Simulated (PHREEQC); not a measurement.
Consider water at 90 °C with 0.0012 mol/kgw BaCl2, 8.6e-05 mol/kgw NaHCO3 and 0.011 mol/kgw MgSO4. Closed to the air; pH follows from the charge balance.

The numbers come from PHREEQC with the ion-association model, phreeqc.dat.

This is a speciation only: nothing precipitates in the calculation.

Problem. Predict the pH, specific conductance, ionic strength.

Solution. pH 6.92; specific conductance 3540 µS/cm; ionic strength 0.0219 mol/kgw.

Problem. In which forms is C present?

Solution. HCO3- 75 %, CO2 18 %, MgHCO3+ 4.4 %, BaHCO3+ 2.1 % of the C.

The solution is supersaturated, for example in Barite, so a real one may precipitate; this is no full list. At this temperature some constants are extrapolated from 25 °C, and those without enthalpy data are left unchanged.
